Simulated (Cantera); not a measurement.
A closed system holds: 1 mol acetone, 1.9 mol CO2, 11 mol H2, equilibrated at 1700 K and 1000 Pa.

Method: chemical equilibrium by Gibbs-energy minimisation in Cantera with the NASA 1993 tables (ideal gas, pure condensed phases). Candidate condensed phases: C, C6H6, C7H8, C8H18, H2O; 110 gas species. The feed counts by its element totals alone. Equilibrium is a limit: real reactors are often held back by kinetics, nucleation or transport.

Base state: H2 0.744, CO 0.255, H 0.00127, C2H2 (acetylene) 5.46e-5 (mole fractions); condensed: C(graphite).

Question: What changes in the equilibrium state with this change: CO2 from 1.9 to 4.8 mol?

Answer: 
```tsv
species	before	after
H2	0.744	0.533
CO	0.255	0.338
H2O	9.15e-7	0.108
CO2	9.19e-8	0.0201
C2H2 (acetylene)	5.46e-5	<1e-9
OH	<1e-9	1.13e-5
H	0.00127	0.00108
C(graphite), mol	0.0978	0
```
